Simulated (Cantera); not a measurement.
Cantera with NASA thermochemical tables; ideal gases at 1 bar, condensed phases pure. Values are per mole of reaction as written; species without (g) are pure solids or liquids, kept so even where they would boil at 1 bar.

2 CsCl + H2(g) + O2(g) → 2 CsOH + Cl2(g)

```csv
T (K),ΔH° (kJ),ΔS° (J/K),ΔG° (kJ),log10 K,condensed phases
300,52.3,-117.6,87.5,-15.24,"CsCl(s), CsOH(s)"
425,56.4,-107.1,101.9,-12.52,"CsCl(s), CsOH(s)"
525,71.0,-77.3,111.6,-11.10,"CsCl(s), CsOH(s)"
625,82.5,-57.6,118.5,-9.90,"CsCl(s), CsOH(l)"
725,…,…,…,…,"CsCl(s), CsOH(l)"
825,…,…,…,…,"CsCl(s), CsOH(l)"
925,46.5,-97.8,137.0,-7.74,"CsCl(l), CsOH(l)"
1025,44.6,-99.8,146.9,-7.48,"CsCl(l), CsOH(l)"
1125,42.6,-101.6,156.9,-7.29,"CsCl(l), CsOH(l)"
1225,…,…,…,…,"CsCl(l), CsOH(l)"
```

### Question
Complete the blanks.

### Answer

- 725, ΔH° (kJ): 84.1
- 725, ΔS° (J/K): -55.2
- 725, ΔG° (kJ): 124.1
- 725, log10 K: -8.94
- 825, ΔH° (kJ): 77.6
- 825, ΔS° (J/K): -63.9
- 825, ΔG° (kJ): 130.4
- 825, log10 K: -8.26
- 1225, ΔH° (kJ): 40.5
- 1225, ΔS° (J/K): -103.4
- 1225, ΔG° (kJ): 167.2
- 1225, log10 K: -7.13
